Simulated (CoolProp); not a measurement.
A single-stage vapour-compression cycle with the fluid: evaporating at 275.15 K (dew point), condensing at 330.15 K (bubble point), superheat 0 K, subcooling 0 K, compressor efficiency 0.6, no pressure losses. The same conditions are run with several fluids, on thermodynamics alone (safety and materials aside).

Model: reference Helmholtz-energy equation of state of each fluid (the fluoroketone C6F12O (FK-5-1-12): McLinden 2015; CF3OCH3 (HFE-143m): Akasaka 2012; sulfur dioxide: Gao 2016; propylene: Lemmon 2013; ammonia: Gao 2020; c-C4F8 (RC318): Platzer 1990), in CoolProp. The equations of Platzer and Polt are older, rougher fits.

```tsv
fluid	cooling COP	pressure ratio	discharge temperature (K)	refrigerating effect (kJ/kg)	volumetric capacity (kJ/m³)
the fluoroketone C6F12O (FK-5-1-12)	1.65	9.58	330.1	40.1	77.9
CF3OCH3 (HFE-143m)	2.08	4.83	348.2	114	1520
sulfur dioxide	2.44	[?]	465.0	301	1480
propylene	2.04	3.84	360.9	224	[?]
ammonia	[?]	5.25	463.2	988	3660
c-C4F8 (RC318)	1.77	5.58	330.1	51.7	667
```

Complete the blanks.


- sulfur dioxide, pressure ratio: 6.04
- propylene, volumetric capacity (kJ/m³): 2920
- ammonia, cooling COP: 2.38

The compression ends wet for: the fluoroketone C6F12O (FK-5-1-12); c-C4F8 (RC318).
